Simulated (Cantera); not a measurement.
Input (Python, Cantera) and output of one run.

```python
import numpy as np
import cantera as ct

gas_names = """
    F FO FO2 F2 F2O FS2F,fluorodisu H HF HOF HO2 HSO3F H2 H2F2 H2O H2O2 H2S H2SO4 H3F3 H4F4 H5F5 H6F6
    H7F7 O OH O2 O3 S SF SF2 SF3 SF4 SF5 SF6 SH SO SOF2 SO2 SO2F2 SO3 S2 S2F2,thiothiony S2O S8
""".split()
cond_names = """
    H2O(s) H2O(L) H2SO4(L) S(cr1) S(cr2) S(L)
""".split()


def load(file, names, dense=False):
    # The tables refer to 1 bar. Condensed volumes are neglected.
    table = {s.name: s for s in ct.Species.list_from_file(file)}
    out = []
    for n in names:
        d = dict(table[n].input_data)
        d["thermo"] = dict(d["thermo"], **{"reference-pressure": 1e5})
        if dense:
            d["equation-of-state"] = {"model": "constant-volume", "density": "1e6 g/cm^3"}
        out.append(ct.Species.from_dict(d))
    return out


gas = ct.Solution(thermo="ideal-gas", species=load("nasa_gas.yaml", gas_names))
cond = {s.name: ct.Solution(thermo="fixed-stoichiometry", species=[s], name=s.name)
        for s in load("nasa_condensed.yaml", cond_names, dense=True)}
atoms = {
    'SF6': {'S': 1, 'F': 6},
    'H2': {'H': 2},
    'SO2': {'S': 1, 'O': 2},
}
top_T = {}  # K; cautious upper limits of use, not melting points


def equilibrate(T, P, feed):
    n = {}
    for name, mol in feed.items():
        for a, k in atoms[name].items():
            n[a] = n.get(a, 0.0) + k * mol
    gas.TPX = T, P, n
    mass = sum(n.values()) * gas.mean_molecular_weight
    gas.equilibrate("TP")
    valid = [c for c in cond.values() if c.min_temp <= T <= top_T.get(c.name, c.max_temp)]
    mix = ct.Mixture([(gas, mass / gas.mean_molecular_weight)] + [(c, 0.0) for c in valid])
    mix.T, mix.P = T, P
    mix.equilibrate("TP", solver="vcs", rtol=1e-11, max_steps=5000)
    return mix


results = []
feed = {'SF6': 1, 'H2': 2.9, 'SO2': 0.4}  # mol
T = 2375  # K
P = 100000  # Pa
mix = equilibrate(T, P, feed)
results.append((T, P, feed, dict(zip(mix.species_names, mix.species_moles))))
print(gas.report(threshold=0.001))
for i in range(1, mix.n_phases):
    print(f"{mix.phase(i).name:16s} {mix.phase_moles(i):12.5e} mol")
```

It prints:

```
       temperature   2375 K
          pressure   1e+05 Pa
           density   0.13016 kg/m^3
  mean mol. weight   25.703 kg/kmol
   phase of matter   gas

                          1 kg             1 kmol
                     ---------------   ---------------
          enthalpy       -6.3712e+06       -1.6376e+08  J
   internal energy       -7.1394e+06       -1.8351e+08  J
           entropy            9887.9        2.5415e+05  J/K
    Gibbs function       -2.9855e+07       -7.6737e+08  J
 heat capacity c_p            1413.4             36329  J/K
 heat capacity c_v            1089.9             28015  J/K

                      mass frac. Y      mole frac. X     chem. pot. / RT
                     ---------------   ---------------   ---------------
                 F          0.011094           0.01501           -22.423
                HF            0.6536           0.83971           -39.195
                 S          0.007431         0.0059576           -14.507
                SF          0.011197         0.0056366           -36.931
               SF2         0.0088982         0.0032647           -59.354
                SO          0.057176          0.030579            -34.84
               SO2           0.10453          0.041944           -55.172
                S2           0.13929          0.055838           -29.014
               S2O         0.0032223         0.0010338           -49.347
     [  +34 minor]         0.0035548         0.0010227

S(L)              0.00000e+00 mol
```

These are equilibrium values from Cantera (NASA tables, ideal gas, pure condensed phases), not measurements of a reactor. The tables' values for S2F2 (SSF2), SOF2, FS2F (FSSF), SF3 are old estimates; treat these amounts as uncertain.
